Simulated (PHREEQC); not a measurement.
PHREEQC input (ion-association model, phreeqc.dat):

```
SOLUTION_MASTER_SPECIES
  Tma  Tma+  0  Tma  74.145  # tetramethylammonium, taken as a free cation
SOLUTION_SPECIES
  Tma+ = Tma+
    -log_k 0
    -gamma 4.0 0
SOLUTION 1
  temp 25
  units mol/kgw
  pH 7 charge
  F 0.43125
  Tma 0.00025
  Si 0.056
END
```

Output (species under 1e-08 mol/kgw left out):

```
Initial solution 1.

-----------------------------Solution composition------------------------------

	Elements           Molality       Moles

	F                 4.313e-01   4.313e-01
	Si                5.600e-02   5.600e-02
	Tma               2.500e-04   2.500e-04

----------------------------Description of solution----------------------------

                                       pH  =   1.041      Charge balance
                                       pe  =   4.000
    Specific Conductance (µS/cm,  25°C)  = 31684
                        Density (g/cm³)  =   1.00336
                               Volume (L)  =   1.00661
                        Activity of water  =   0.996
                 Ionic strength (mol/kgw)  =   1.693e-01
                       Mass of water (kg)  =   1.000e+00
                 Total alkalinity (eq/kg)  =  -4.310e-01
                       Temperature (°C)  =  25.00
                  Electrical balance (eq)  =  -3.858e-13
 Percent error, 100*(Cat-|An|)/(Cat+|An|)  =  -0.00
                               Iterations  =  13
                                  Total H  = 1.112194e+02
                                  Total O  = 5.550622e+01

----------------------------Distribution of species----------------------------

                                               Log       Log       Log    mole V
   Species          Molality    Activity  Molality  Activity     Gamma  cm³/mol

   H+              1.131e-01   9.094e-02    -0.947    -1.041    -0.095      0.00
   H2O             5.551e+01   9.955e-01     1.744    -0.002     0.000     18.07
F             4.313e-01
   HF              9.355e-02   9.727e-02    -1.029    -1.012     0.017     12.50
   SiF6-2          5.600e-02   1.767e-02    -1.252    -1.753    -0.501     44.01
   F-              9.902e-04   7.132e-04    -3.004    -3.147    -0.142     -0.96
   HF2-            3.532e-04   2.662e-04    -3.452    -3.575    -0.123     22.42
Si            5.600e-02
   SiF6-2          5.600e-02   1.767e-02    -1.252    -1.753    -0.501     44.01
Tma           2.500e-04
   Tma+            2.500e-04   1.827e-04    -3.602    -3.738    -0.136     (0)

------------------------------Saturation indices-------------------------------

  Phase               SI** log IAP   log K(298 K,   1 atm)

  Chalcedony       -5.34     -8.89   -3.55  SiO2
  H2(g)           -10.13    -13.23   -3.10  H2
  H2O(g)           -1.50     -0.00    1.50  H2O
  O2(g)           -63.03    -65.92   -2.89  O2
  Quartz           -4.91     -8.89   -3.98  SiO2
  SiO2(a)          -6.18     -8.89   -2.71  SiO2

**For a gas, SI = log10(fugacity). Fugacity = pressure * phi / 1 atm.
  For ideal gases, phi = 1.
```

Precipitation was switched off in this run. (CH3)4N+ isn't in the database: it is added as a free cation with an ion size of 4 Å. SiF6-2 is the database's only silicon fluoride. Rows of some solids may be left out of the saturation table. The pe isn't typed and stays at its default of 4, so the indices of metals, sulfur and redox gases mean little. The printed conductance leaves out ions that have no diffusion coefficient in the database.
